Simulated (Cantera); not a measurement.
Feed: 1 mol C2F6, 0.94 mol F2, 0.074 mol H2, held at 2500 °C and 100000 Pa.

Cantera equilibrium calculation (NASA polynomials, part measured and part estimated; ideal gas, pure solids and liquids). Candidate condensed phases: C, C6H6, C7H8, C8H18; 95 gas species. The feed counts by its element totals alone. The tables' values for C2F4 are old estimates; treat these amounts as uncertain. Gases not in the tables: C2F6 and larger saturated fluorocarbons. Kinetics and transport are ignored.

Base state: CF4 0.388, F 0.340, CF2 0.192, HF 0.0455, CF3 0.0323, CF 0.00194, F2 3.13e-5, C2F4 1.96e-5 (mole fractions); condensed: gas only.

Task: What changes in the equilibrium state with this change: F2 from 0.94 to 0.098 mol?

Result: 
```tsv
species	before	after
CF2	0.192	0.431
CF4	0.388	0.274
F	0.340	0.191
CF3	0.0323	0.0407
HF	0.0455	0.0558
C2F2	4.42e-6	7.07e-5
C2F4	1.96e-5	9.84e-5
```

Task: What changes in the equilibrium state with this change: pressure from 100000 Pa to 6800 Pa?

Result: 
| species | before | after |
|---|---|---|
| F | 0.340 | 0.634 |
| CF2 | 0.192 | 0.300 |
| HF | 0.0455 | 0.0252 |
| CF4 | 0.388 | 0.00979 |
| CF | 0.00194 | 0.0239 |
| CF3 | 0.0323 | 0.00641 |
| C3 | 1.26e-8 | 5.34e-5 |
| C | 4.03e-7 | 3.91e-5 |
| C2F2 | 4.42e-6 | 4.56e-5 |
